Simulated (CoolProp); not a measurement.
A single-stage vapour-compression cycle with the fluid: evaporating at 280.15 K (dew point), condensing at 332.15 K (bubble point), superheat 2 K, subcooling 8 K, compressor efficiency 0.85, no pressure losses. The same conditions are run with several fluids, on thermodynamics alone (safety and materials aside).

Values from CoolProp's reference Helmholtz-energy equation of state of each fluid (isopentane: Lemmon 2006; c-C4F8 (RC318): Platzer 1990; chloromethane (R40): Thol 2014; R134a: Tillner-Roth 1994; C3F8 (R218): Lemmon 2006; n-perfluoropentane: Gao 2022). The equations of Platzer and Polt are older, rougher fits.

```
fluid                cooling COP  pressure ratio  discharge temperature (K)  refrigerating effect (kJ/kg)  volumetric capacity (kJ/m³)
-------------------  -----------  --------------  -------------------------  ----------------------------  ---------------------------
isopentane                  3.87            5.73                      332.1                           261                          381
c-C4F8 (RC318)              3.30            4.86                      332.1                          63.8                          977
chloromethane (R40)         3.89            4.23                      389.4                           324                         2490
R134a                       3.61            4.38                      343.5                           131                         2380
C3F8 (R218)                 2.48            3.84                      332.2                          35.8                         1760
n-perfluoropentane          3.23            6.49                      332.1                          52.0                          271
```

The compression ends wet for: isopentane; c-C4F8 (RC318); C3F8 (R218); n-perfluoropentane.
